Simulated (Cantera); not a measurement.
Cantera run:

```python
import numpy as np
import cantera as ct

gas_names = """
    C CCL CCL2 CCL3 CCL4 CH CHCL CHCL3 CH2 CH2CL2 CH3 CH3CL CH4 C2 C2CL2 C2CL4 C2CL6 C2H C2HCL
    C2H2,acetylene C2H2,vinylidene C2H3,vinyl C2H4 C2H5 C2H6 C3 C3H3,propargyl C3H4,allene C3H4,propyne
    C3H4,cyclo- C3H5,allyl C3H6,propylene C3H6,cyclo- C3H7,n-propyl C3H7,i-propyl C3H8 C4 C4H2
    C4H4,1,3-cyclo- C4H6,butadiene C4H6,2-butyne C4H6,cyclo- C4H8,1-butene C4H8,cis2-buten
    C4H8,tr2-butene C4H8,isobutene C4H8,cyclo- C4H9,n-butyl C4H9,i-butyl C4H9,s-butyl C4H9,t-butyl
    C4H10,isobutane C4H10,n-butane C5 C5H6,1,3cyclo- C5H8,cyclo- C5H10,1-pentene C5H10,cyclo-
    C5H11,pentyl C5H11,t-pentyl C5H12,n-pentane C5H12,i-pentane CH3C(CH3)2CH3 C6H2 C6H5,phenyl C6H6
    C6H10,cyclo- C6H12,1-hexene C6H12,cyclo- C6H13,n-hexyl C7H7,benzyl C7H8 C7H14,1-heptene
    C7H15,n-heptyl C7H16,n-heptane C8H8,styrene C8H10,ethylbenz C8H16,1-octene C8H17,n-octyl
    C8H18,isooctane C8H18,n-octane C9H19,n-nonyl C10H8,naphthale C10H21,n-decyl C12H9,o-bipheny
    C12H10,bipheny CL CL2 H HCL H2 Si SiC SiC2 SiC4H12 SiCL SiCL2 SiCL3 SiCL4 SiH SiHCL3 SiH2 SiH2CL2
    SiH3 SiH3CL SiH4 Si2 Si2C Si3
""".split()
cond_names = """
    C(gr) C6H6(L) C7H8(L) C8H18(L),n-octa Si(cr) Si(L) SiC(b)
""".split()


def load(file, names, dense=False):
    # The tables refer to 1 bar. Condensed volumes are neglected.
    table = {s.name: s for s in ct.Species.list_from_file(file)}
    out = []
    for n in names:
        d = dict(table[n].input_data)
        d["thermo"] = dict(d["thermo"], **{"reference-pressure": 1e5})
        if dense:
            d["equation-of-state"] = {"model": "constant-volume", "density": "1e6 g/cm^3"}
        out.append(ct.Species.from_dict(d))
    return out


gas = ct.Solution(thermo="ideal-gas", species=load("nasa_gas.yaml", gas_names))
cond = {s.name: ct.Solution(thermo="fixed-stoichiometry", species=[s], name=s.name)
        for s in load("nasa_condensed.yaml", cond_names, dense=True)}
atoms = {
    '(CH3)2SiCl2': {'C': 2, 'H': 6, 'Si': 1, 'CL': 2},
    'H2': {'H': 2},
}
top_T = {'C(gr)': 4500, 'SiC(b)': 3050}  # K; cautious upper limits of use, not melting points


def equilibrate(T, P, feed):
    n = {}
    for name, mol in feed.items():
        for a, k in atoms[name].items():
            n[a] = n.get(a, 0.0) + k * mol
    gas.TPX = T, P, n
    mass = sum(n.values()) * gas.mean_molecular_weight
    gas.equilibrate("TP")
    valid = [c for c in cond.values() if c.min_temp <= T <= top_T.get(c.name, c.max_temp)]
    mix = ct.Mixture([(gas, mass / gas.mean_molecular_weight)] + [(c, 0.0) for c in valid])
    mix.T, mix.P = T, P
    mix.equilibrate("TP", solver="vcs", rtol=1e-11, max_steps=5000)
    return mix


results = []
feed = {'(CH3)2SiCl2': 1, 'H2': 1.6}  # mol
T = 1973  # K
P = 7800  # Pa
mix = equilibrate(T, P, feed)
results.append((T, P, feed, dict(zip(mix.species_names, mix.species_moles))))
print(gas.report(threshold=0.0001))
for i in range(1, mix.n_phases):
    print(f"{mix.phase(i).name:16s} {mix.phase_moles(i):12.5e} mol")
```

Output:

```
       temperature   1973 K
          pressure   7800 Pa
           density   0.0070524 kg/m^3
  mean mol. weight   14.832 kg/kmol
   phase of matter   gas

                          1 kg             1 kmol
                     ---------------   ---------------
          enthalpy        1.4891e+06        2.2086e+07  J
   internal energy        3.8305e+05        5.6815e+06  J
           entropy             16015        2.3754e+05  J/K
    Gibbs function       -3.0109e+07       -4.4657e+08  J
 heat capacity c_p            2358.1             34976  J/K
 heat capacity c_v            1797.6             26662  J/K

                      mass frac. Y      mole frac. X     chem. pot. / RT
                     ---------------   ---------------   ---------------
    C2H2,acetylene        0.00074109        0.00042215           -27.878
                CL         0.0033595         0.0014056           -24.394
                 H        0.00026654          0.003922           -11.203
               HCL            0.7768           0.31602           -35.597
                H2          0.089573             0.659           -22.405
             SiCL2           0.12391          0.018567           -57.601
             SiCL3         0.0046299        0.00051081           -81.995
     [ +102 minor]        0.00072118        0.00015212

C(gr)             1.10298e+00 mol
Si(L)             0.00000e+00 mol
SiC(b)            8.92154e-01 mol
```

Method: chemical equilibrium by Gibbs-energy minimisation in Cantera with the NASA 1993 tables (ideal gas, pure condensed phases). The feed counts by its element totals alone. The tables' values for SiCl3, SiCl are old estimates; treat these amounts as uncertain.
